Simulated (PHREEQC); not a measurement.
Part of a PHREEQC output (ion-association model, phreeqc.dat) (species under 1e-09 mol/kgw left out):

```
Initial solution 1.

-----------------------------Solution composition------------------------------

	Elements           Molality       Moles

	B                 4.675e-05   4.675e-05
	Ca                3.471e-03   3.471e-03
	Cl                2.879e-03   2.879e-03
	Fe(3)             2.150e-05   2.150e-05
	K                 2.127e-03   2.127e-03
	Mg                5.639e-04   5.639e-04
	Na                8.227e-04   8.227e-04
	S(6)              4.365e-03   4.365e-03
	Zn                3.797e-06   3.797e-06

----------------------------Description of solution----------------------------

                                       pH  =   4.140
                                       pe  =   8.500
    Specific Conductance (µS/cm,  25°C)  = 1201
                        Density (g/cm³)  =   0.99775
                               Volume (L)  =   1.00304
                        Activity of water  =   1.000
                 Ionic strength (mol/kgw)  =   1.653e-02
                       Mass of water (kg)  =   1.000e+00
                 Total alkalinity (eq/kg)  =  -1.052e-04
                       Temperature (°C)  =  25.00
                  Electrical balance (eq)  =  -4.561e-04
 Percent error, 100*(Cat-|An|)/(Cat+|An|)  =  -2.34
                               Iterations  =   5
                                  Total H  = 1.110127e+02
                                  Total O  = 5.552385e+01

----------------------------Distribution of species----------------------------

                                               Log       Log       Log    mole V
   Species          Molality    Activity  Molality  Activity     Gamma  cm³/mol

   H+              8.082e-05   7.244e-05    -4.092    -4.140    -0.048      0.00
   H2O             5.551e+01   9.998e-01     1.744    -0.000     0.000     18.07
B             4.675e-05
   H3BO3           4.675e-05   4.693e-05    -4.330    -4.329     0.002     39.23
Ca            3.471e-03
   Ca+2            2.819e-03   1.723e-03    -2.550    -2.764    -0.214    -17.85
   CaSO4           6.517e-04   6.542e-04    -3.186    -3.184     0.002      7.50
   CaHSO4+         3.540e-07   3.115e-07    -6.451    -6.507    -0.056     (0)
Cl            2.879e-03
   Cl-             2.879e-03   2.528e-03    -2.541    -2.597    -0.057     18.17
   ZnCl+           1.356e-08   1.192e-08    -7.868    -7.924    -0.056    -13.88
   FeCl+2          4.232e-09   2.570e-09    -8.373    -8.590    -0.217     (0)
Fe(3)         2.150e-05
   Fe(OH)2+        1.551e-05   1.371e-05    -4.810    -4.863    -0.053     (0)
   FeOH+2          4.940e-06   3.001e-06    -5.306    -5.523    -0.217     (0)
   FeSO4+          8.932e-07   7.885e-07    -6.049    -6.103    -0.054     (0)
   Fe+3            9.014e-08   3.367e-08    -7.045    -7.473    -0.428     (0)
   Fe(SO4)2-       4.186e-08   3.684e-08    -7.378    -7.434    -0.056     (0)
   Fe(OH)3         2.429e-08   2.438e-08    -7.615    -7.613     0.002     (0)
   FeCl+2          4.232e-09   2.570e-09    -8.373    -8.590    -0.217     (0)
   Fe2(OH)2+4      1.878e-09   2.423e-10    -8.726    -9.616    -0.889     (0)
K             2.127e-03
   K+              2.096e-03   1.838e-03    -2.679    -2.736    -0.057      9.09
   KSO4-           3.119e-05   2.758e-05    -4.506    -4.559    -0.053     34.20
Mg            5.639e-04
   Mg+2            4.312e-04   2.662e-04    -3.365    -3.575    -0.210    -21.54
   MgSO4           1.327e-04   1.332e-04    -3.877    -3.875     0.002      5.84
Na            8.227e-04
   Na+             8.141e-04   7.179e-04    -3.089    -3.144    -0.055     -1.34
   NaSO4-          8.689e-06   7.684e-06    -5.061    -5.114    -0.053     14.58
S(6)          4.365e-03
   SO4-2           3.521e-03   2.135e-03    -2.453    -2.671    -0.217     14.88
   CaSO4           6.517e-04   6.542e-04    -3.186    -3.184     0.002      7.50
   MgSO4           1.327e-04   1.332e-04    -3.877    -3.875     0.002      5.84
   KSO4-           3.119e-05   2.758e-05    -4.506    -4.559    -0.053     34.20
   HSO4-           1.709e-05   1.504e-05    -4.767    -4.823    -0.056     40.37
   NaSO4-          8.689e-06   7.684e-06    -5.061    -5.114    -0.053     14.58
   FeSO4+          8.932e-07   7.885e-07    -6.049    -6.103    -0.054     (0)
   ZnSO4           8.736e-07   8.769e-07    -6.059    -6.057     0.002     21.71
   CaHSO4+         3.540e-07   3.115e-07    -6.451    -6.507    -0.056     (0)
   Fe(SO4)2-       4.186e-08   3.684e-08    -7.378    -7.434    -0.056     (0)
   Zn(SO4)2-2      2.539e-08   1.522e-08    -7.595    -7.818    -0.222    -12.65
Zn            3.797e-06
   Zn+2            2.884e-06   1.752e-06    -5.540    -5.757    -0.217    -25.07
   ZnSO4           8.736e-07   8.769e-07    -6.059    -6.057     0.002     21.71
   Zn(SO4)2-2      2.539e-08   1.522e-08    -7.595    -7.818    -0.222    -12.65
   ZnCl+           1.356e-08   1.192e-08    -7.868    -7.924    -0.056    -13.88

------------------------------Saturation indices-------------------------------

  Phase               SI** log IAP   log K(298 K,   1 atm)

  Fe(OH)3(a)        0.06      4.95    4.89  Fe(OH)3
  Goethite          5.95      4.95   -1.00  FeOOH
  Gypsum           -0.85     -5.43   -4.58  CaSO4:2H2O
  H2(g)           -25.33    -28.43   -3.10  H2
  H2O(g)           -1.50     -0.00    1.50  H2O
  Halite           -7.31     -5.74    1.57  NaCl
  Hematite         13.90      9.89   -4.01  Fe2O3
  Jarosite-K        3.55     -5.66   -9.21  KFe3(SO4)2(OH)6
  O2(g)           -32.63    -35.52   -2.89  O2
  Sylvite          -6.23     -5.33    0.90  KCl
  Zn(OH)2(e)       -8.98      2.52   11.50  Zn(OH)2

**For a gas, SI = log10(fugacity). Fugacity = pressure * phi / 1 atm.
  For ideal gases, phi = 1.
```

**Question.** What share of the Na does its main species hold, and what mean charge does dissolved Na carry?

**Answer.** Na+ holds 99 % of the Na; over all its species the charge per Na is 0.98.

This is a speciation only: nothing precipitates in the calculation. Examples of supersaturated solids here: Jarosite-K, Fe(OH)3(a). Others may be too. Rows of some solids may be left out of the saturation table.
